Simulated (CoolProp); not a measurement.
The fluid at 298.15 K and 2.51 MPa flows at 1.4 m/s in a round tube of 20 mm bore and 15 µm roughness, fully developed (64/Re and Nu = 3.66 if laminar; Colebrook and Gnielinski if turbulent). The same conditions are run with several fluids, on thermodynamics alone (safety and materials aside).

The numbers come from the reference Helmholtz-energy equation of state of each fluid (R1234ze(E): Thol 2016; R125: Lemmon 2005; n-pentane: Thol 2019; C3F8 (R218): Lemmon 2006; n-octane: Beckmüller 2019) in CoolProp.

```tsv
fluid	Reynolds number	Darcy friction factor	pressure drop (Pa/m)	heat-transfer coefficient (W/(m² K))	mass flow (kg/h)
R1234ze(E)	(withheld)	0.0203	1170	3070	1860
R125	229000	0.0198	1170	(withheld)	1910
n-pentane	93900	0.0214	656	2760	989
C3F8 (R218)	210000	0.0199	1320	(withheld)	2140
n-octane	37400	(withheld)	839	1910	1110
```

**Question.** Some entries are withheld; supply them.

**Answer.** 
- R1234ze(E), Reynolds number: 168000
- R125, heat-transfer coefficient (W/(m² K)): 3210
- C3F8 (R218), heat-transfer coefficient (W/(m² K)): 2590
- n-octane, Darcy friction factor: 0.0244

Transport values come from each fluid's own correlations; those of R1234ze(E), n-pentane, C3F8 (R218) are estimates that may be off by 10 % or more.
